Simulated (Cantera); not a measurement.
An isothermal, constant-pressure homogeneous reactor starts with C2H6 : O2 : N2 = 0.0026 : 0.0056 : 1 (molar parts), equivalence ratio 1.6, at 1550 K and 101000 Pa.

Cantera simulation using GRI-Mech 3.0 (53 species, 325 reactions); the numbers are that mechanism's predictions, not measurements.

x: mole fraction; the columns are a selection and need not sum to one.

| t (s) | x C2H6 | x O2 | x CH2O | x H2 | x H |
|---|---|---|---|---|---|
| 3.00e-6 | 0.00257 | 0.00555 | 6.69e-9 | 2.22e-8 | 7.59e-8 |
| 1.08e-5 | 0.00254 | 0.00555 | 9.37e-8 | 6.38e-7 | 7.33e-7 |
| 3.90e-5 | 0.00240 | 0.00555 | 2.25e-6 | 3.50e-5 | 1.30e-5 |
| 0.000140 | 0.00117 | 0.00525 | 4.96e-5 | 0.000994 | 8.15e-5 |
| 0.000506 | 3.24e-7 | 0.00169 | 8.62e-6 | 0.00346 | 0.000604 |
| 0.00182 | <1e-12 | 3.30e-5 | 2.27e-11 | 0.00257 | 0.00149 |
| 0.00658 | <1e-12 | 4.80e-6 | 1.46e-11 | 0.00311 | 0.000778 |
| 0.0237 | <1e-12 | 4.96e-7 | 8.81e-12 | 0.00330 | 0.000269 |
| 0.0854 | <1e-12 | (withheld) | 6.29e-12 | 0.00337 | (withheld) |
| 0.308 | <1e-12 | 2.07e-9 | 5.53e-12 | 0.00338 | 1.76e-5 |
| 1.11 | <1e-12 | 1.62e-10 | 5.33e-12 | 0.00339 | (withheld) |
| 4.00 | <1e-12 | 4.06e-11 | 5.28e-12 | 0.00339 | 2.48e-6 |

Q: Some entries are withheld; supply them.

A: 
- 0.0854, x O2: 3.52e-8
- 0.0854, x H: 7.29e-5
- 1.11, x H: 4.90e-6
